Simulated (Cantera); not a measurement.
Source: NASA polynomial tables (part measured, part estimated), evaluated in Cantera. Values are per mole of reaction as written; species without (g) are pure solids or liquids, kept so even where they would boil at 1 bar.

Question: Between 1448 and 2348 K, where is each reaction favourable under standard conditions?
- 3 H(g) + 2 Ti4O7 + NO2(g) = NH3(g) + 8 TiO2
- 5 N2O(g) + 3 Ti3O5 = 10 NO2(g) + 9 Ti

Answer: 
- 3 H(g) + 2 Ti4O7 + NO2(g) = NH3(g) + 8 TiO2: ΔG° is -872 kJ at 1448 K and -407 kJ at 2348 K; it stays negative (K > 1). ΔH° is -1503 kJ and ΔS° -467 J/K at 2348 K.
- 5 N2O(g) + 3 Ti3O5 = 10 NO2(g) + 9 Ti: ΔG° is 5775 kJ at 1448 K and 4970 kJ at 2348 K; it stays positive (K < 1). ΔH° is 6704 kJ and ΔS° 739 J/K at 2348 K.
